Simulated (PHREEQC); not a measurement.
Consider water at 25 °C with 0.0091 mol/kgw Pb(NO3)2 and 0.00025 mol/kgw NaH2PO4. Closed to the air; pH follows from the charge balance.

Equilibrium calculation in PHREEQC: ion-association model, wateq4f.dat.

| quantity | before | after |
|---|---|---|
| pH | 4.94 | 5.40 |
| ionic strength (mol/kgw) | 0.0254 | 0.00271 |
| HPO4-2 (mol/kgw) | 2.08e-6 | 4.53e-7 |
| H3PO4 (mol/kgw) | 3.61e-7 | 1.36e-8 |
| NaHPO4- (mol/kgw) | 5.59e-10 | 1.76e-11 |

Problem. Name the change that produced these shifts.
A) diluted 2-fold with water
B) Pb(NO3)2 left out
C) NaH2PO4 from 0.00025 to 0.0025 mol/kgw
D) 0.0043 mol/kgw H3PO4 added
E) diluted 10-fold with water

Solution. E, diluted 10-fold with water

No solid was allowed to form. Some of these states are supersaturated (in Hxypyromorphite, for instance). H3PO4, which wateq4f.dat lacks, is added to it with the constant of phreeqc.dat. The database has no phosphate complexes of Pb.
